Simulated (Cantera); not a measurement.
A Cantera script and what it prints.

```python
import numpy as np
import cantera as ct

gas_names = """
    O2 H2O
""".split()
cond_names = """
    Li(L) LiH(L) LiOH(L) Li2O(s)
""".split()


def load(file, names, dense=False):
    # The tables refer to 1 bar. Condensed volumes are neglected.
    table = {s.name: s for s in ct.Species.list_from_file(file)}
    out = []
    for n in names:
        d = dict(table[n].input_data)
        d["thermo"] = dict(d["thermo"], **{"reference-pressure": 1e5})
        if dense:
            d["equation-of-state"] = {"model": "constant-volume", "density": "1e6 g/cm^3"}
        out.append(ct.Species.from_dict(d))
    return out


species = {s.name: s for s in load("nasa_gas.yaml", gas_names) + load("nasa_condensed.yaml", cond_names)}
T = 1100
g = {n: (s.thermo.h(T) - T * s.thermo.s(T)) / (ct.gas_constant * T * np.log(10)) for n, s in species.items()}
valid = cond_names  # the entries whose range holds T


def stable(la, lb):
    # potentials (over RT ln 10) of the two non-metals from log10 p(O2) and log10 p(H2O) in bar
    mu = {}
    mu["O"] = (g["O2"] + la) / 2
    mu["H"] = (g["H2O"] + lb - 1 * mu["O"]) / 2
    cost = {}
    for n in valid:
        c = species[n].composition
        cost[n] = (g[n] - sum(c.get(e, 0) * m for e, m in mu.items())) / c["Li"]
    return min(cost, key=cost.get)


results = []
for lb in [1, -0.3, -1.6, -2.9, -4.2, -5.5, -6.8, -8.2, -9.5, -10.8, -12.1, -13.4, -14.7, -16]:
    row = [stable(la, lb) for la in [-14, -12.9, -11.8, -10.8, -9.7, -8.6, -7.5, -6.5, -5.4, -4.3, -3.2, -2.2, -1.1, 0]]
    results.append(row)
    print(f"{lb:6.1f}  " + " ".join(f"{valid.index(n):x}" for n in row))
print("key: " + ", ".join(f"{i:x} {n}" for i, n in enumerate(valid)))
```

Result:

```
   1.0  2 2 2 2 2 2 2 2 2 2 2 2 2 2
  -0.3  2 2 2 2 2 2 2 2 2 2 2 2 2 2
  -1.6  3 3 3 3 3 3 3 3 3 3 3 3 3 3
  -2.9  3 3 3 3 3 3 3 3 3 3 3 3 3 3
  -4.2  3 3 3 3 3 3 3 3 3 3 3 3 3 3
  -5.5  3 3 3 3 3 3 3 3 3 3 3 3 3 3
  -6.8  3 3 3 3 3 3 3 3 3 3 3 3 3 3
  -8.2  3 3 3 3 3 3 3 3 3 3 3 3 3 3
  -9.5  3 3 3 3 3 3 3 3 3 3 3 3 3 3
 -10.8  3 3 3 3 3 3 3 3 3 3 3 3 3 3
 -12.1  3 3 3 3 3 3 3 3 3 3 3 3 3 3
 -13.4  3 3 3 3 3 3 3 3 3 3 3 3 3 3
 -14.7  3 3 3 3 3 3 3 3 3 3 3 3 3 3
 -16.0  3 3 3 3 3 3 3 3 3 3 3 3 3 3
key: 0 Li(L), 1 LiH(L), 2 LiOH(L), 3 Li2O(s)
```

Cantera with NASA thermochemical tables; ideal gases at 1 bar, condensed phases pure. Not in the tables: the peroxide.
